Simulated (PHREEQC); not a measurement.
Part of a PHREEQC output (ion-association model, wateq4f.dat) (species under 1e-09 mol/kgw left out):

```
Initial solution 1.

-----------------------------Solution composition------------------------------

	Elements           Molality       Moles

	Cl                3.500e-06   3.500e-06
	F                 5.900e-03   5.900e-03
	Si                1.600e-06   1.600e-06
	Tma               3.900e-03   3.900e-03

----------------------------Description of solution----------------------------

                                       pH  =   3.516      Charge balance
                                       pe  =   4.000
                        Activity of water  =   1.000
                 Ionic strength (mol/kgw)  =   4.226e-03
                       Mass of water (kg)  =   1.000e+00
                 Total alkalinity (eq/kg)  =  -2.004e-03
                       Temperature (°C)  =  20.00
                  Electrical balance (eq)  =   8.674e-19
 Percent error, 100*(Cat-|An|)/(Cat+|An|)  =   0.00
                               Iterations  =  18
                                  Total H  = 1.110144e+02
                                  Total O  = 5.550622e+01

----------------------------Distribution of species----------------------------

                                               Log       Log       Log    mole V
   Species          Molality    Activity  Molality  Activity     Gamma  cm³/mol

   H+              3.245e-04   3.045e-04    -3.489    -3.516    -0.028      0.00
   H2O             5.551e+01   9.998e-01     1.744    -0.000     0.000     18.05
Cl            3.500e-06
   Cl-             3.500e-06   3.262e-06    -5.456    -5.486    -0.031     (0)
F             5.900e-03
   F-              4.193e-03   3.907e-03    -2.378    -2.408    -0.031     (0)
   HF              1.631e-03   1.632e-03    -2.788    -2.787     0.000     (0)
   HF2-            2.518e-05   2.347e-05    -4.599    -4.629    -0.031     (0)
   H2F2            8.291e-06   8.299e-06    -5.081    -5.081     0.000     (0)
   SiF6-2          1.584e-06   1.205e-06    -5.800    -5.919    -0.119     (0)
Si            1.600e-06
   SiF6-2          1.584e-06   1.205e-06    -5.800    -5.919    -0.119     (0)
   H4SiO4          1.625e-08   1.627e-08    -7.789    -7.789     0.000     (0)
Tma           3.900e-03
   Tma+            3.900e-03   3.637e-03    -2.409    -2.439    -0.030     (0)

------------------------------Saturation indices-------------------------------

  Phase               SI** log IAP   log K(293 K,   1 atm)

  Chalcedony       -4.18     -7.79   -3.61  SiO2
  Cristobalite     -4.13     -7.79   -3.66  SiO2
  H2(g)           -15.03    -18.16   -3.13  H2
  H2O(g)           -1.64     -0.00    1.64  H2O
  O2(g)           -54.85    -57.70   -2.85  O2
  Quartz           -3.73     -7.79   -4.06  SiO2
  Silicagel        -4.71     -7.79   -3.07  SiO2
  SiO2(a)          -5.03     -7.79   -2.75  SiO2

**For a gas, SI = log10(fugacity). Fugacity = pressure * phi / 1 atm.
  For ideal gases, phi = 1.
```

What share of the Si does its main species hold, and what mean charge does dissolved Si carry?

SiF6-2 holds 99 % of the Si; over all its species the charge per Si is -1.98.

This is a speciation only: nothing precipitates in the calculation. Complexes and solids missing from the database can't appear. (CH3)4N+ isn't in the database: it is added as a free cation with an ion size of 4 Å. SiF6-2 is the database's only silicon fluoride. Rows of some solids may be left out of the saturation table. The pe isn't typed and stays at its default of 4, so the indices of metals, sulfur and redox gases mean little.
